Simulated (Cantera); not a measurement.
An isothermal, constant-pressure homogeneous reactor starts with C₂H₆ : O₂ : N₂ = 0.029 : 0.013 : 1 (molar parts), at 1498 K and 500000 Pa. Integrator tolerance rtol = 1e-08.

Cantera simulation using GRI-Mech 3.0 (53 species, 325 reactions); the numbers are that mechanism's predictions, not measurements. GRI-Mech 3.0 stops at C3 and has no aromatics, soot or wall deposition, so with more carbon than oxygen in the feed, carbon stays in small species such as C2H2 where larger ones or solid carbon would form.

**Question.** What does this change do: C2H6 0.029 to 0.11 parts?

**Answer.** 
| quantity | before | after |
|---|---|---|
| x(C₂H₆) at 100 s | 2.03e-6 (gas-phase equilibrium 4.70e-7) | 4.05e-5 (gas-phase equilibrium 2.37e-5) |
| x(O₂) at 100 s | <1e-12 (gas-phase equilibrium <1e-12) | <1e-12 (gas-phase equilibrium <1e-12) |
| x(HCO) at 100 s | 3.41e-10 (gas-phase equilibrium 3.59e-10) | 4.28e-10 (gas-phase equilibrium 4.47e-10) |
| x(OH) at 100 s | 1.79e-10 (gas-phase equilibrium <1e-12) | <1e-12 (gas-phase equilibrium <1e-12) |
| x(CO) at 100 s | 0.0233 (gas-phase equilibrium 0.0234) | 0.0200 (gas-phase equilibrium 0.0198) |
| x(NO) at 100 s | <1e-12 (gas-phase equilibrium <1e-12) | <1e-12 (gas-phase equilibrium <1e-12) |
| x(CH₄) at 100 s | 0.00574 (gas-phase equilibrium 0.00288) | 0.0373 (gas-phase equilibrium 0.0301) |

**Question.** What does this change do: temperature 1498 to 1250 K?

**Answer.** 
| quantity | before | after |
|---|---|---|
| x(C₂H₆) at 100 s | 2.03e-6 (gas-phase equilibrium 4.70e-7) | 2.76e-5 (gas-phase equilibrium 9.40e-6) |
| x(O₂) at 100 s | <1e-12 (gas-phase equilibrium <1e-12) | <1e-12 (gas-phase equilibrium <1e-12) |
| x(HCO) at 100 s | 3.41e-10 (gas-phase equilibrium 3.59e-10) | 9.92e-12 (gas-phase equilibrium 2.64e-11) |
| x(OH) at 100 s | 1.79e-10 (gas-phase equilibrium <1e-12) | 1.48e-10 (gas-phase equilibrium <1e-12) |
| x(CO) at 100 s | 0.0233 (gas-phase equilibrium 0.0234) | 0.0114 (gas-phase equilibrium 0.0238) |
| x(NO) at 100 s | <1e-12 (gas-phase equilibrium <1e-12) | <1e-12 (gas-phase equilibrium <1e-12) |
| x(CH₄) at 100 s | 0.00574 (gas-phase equilibrium 0.00288) | 0.0199 (gas-phase equilibrium 0.0183) |
